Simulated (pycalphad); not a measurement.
CALPHAD calculation (pycalphad, COST 507 light-alloy database (1999)), 1 atm. The data set is of 1999 and partly superseded. Amounts are mole fractions of atoms.

Problem. Give the equilibrium state of Al-1.3Si-1.92C (at.%) at 1275 K.

Solution. LIQUID, fraction 0.955, with 1.4 Si, <0.01 C at.%; AL4C3, fraction 0.045, with 0.05 Si, 42.9 C at.%.

Problem. Give the equilibrium state of Al-1.3Si-1.92C (at.%) at 700 K.

Solution. FCC_A1, fraction 0.952, with 0.35 Si, <0.01 C at.%; AL4SIC4, fraction 0.043, with 11.1 Si, 44.4 C at.%; DIAMOND_A4, fraction 0.005, with >99.99 Si, <0.01 C at.%.

Database names, with the compositions (at.%) that they take in these runs: AL4C3: Al 57 C 43; AL4SIC4: Al 44 C 44 Si 11. FCC_A1 is fcc; DIAMOND_A4 is diamond (Si).
